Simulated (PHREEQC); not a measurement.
# Acid mine or pickling water

Model water analysis in mmol/kgw, 80 °C, pH 2.81, pe 10.9:

```json
[
 {"constituent": "Na", "mmol/kgw": "1.96"},
 {"constituent": "K", "mmol/kgw": "0.269"},
 {"constituent": "Ca", "mmol/kgw": "4.21"},
 {"constituent": "Mg", "mmol/kgw": "2.09"},
 {"constituent": "Cl", "mmol/kgw": "0.379"},
 {"constituent": "S(6)", "mmol/kgw": "9.17"},
 {"constituent": "Fe(3)", "mmol/kgw": "0.00284"},
 {"constituent": "Ba", "mmol/kgw": "0.02"},
 {"constituent": "Pb", "mmol/kgw": "0.00218"},
 {"constituent": "Al", "mmol/kgw": "0.658"}
]
```

Valence states are taken as typed.

Model: ion-association model, phreeqc.dat, run in PHREEQC.

This is a speciation only: nothing precipitates in the calculation.

Question: What ionic strength, charge-balance error does the model give?

Answer: ionic strength 0.0213 mol/kgw; charge-balance error 7.0 %.

Question: In which forms is S present?

Answer: SO4-2 50 %, HSO4- 19 %, MgSO4 12 %, CaSO4 11 %, AlSO4+ 5.5 %, Al(SO4)2- 1.1 % of the S.

The solution is supersaturated, for example in Barite, Hematite (slow to form), so a real one may precipitate; this is no full list. Away from 25 °C the constants follow the database's enthalpies or fits; those with neither stay at their 25 °C values.
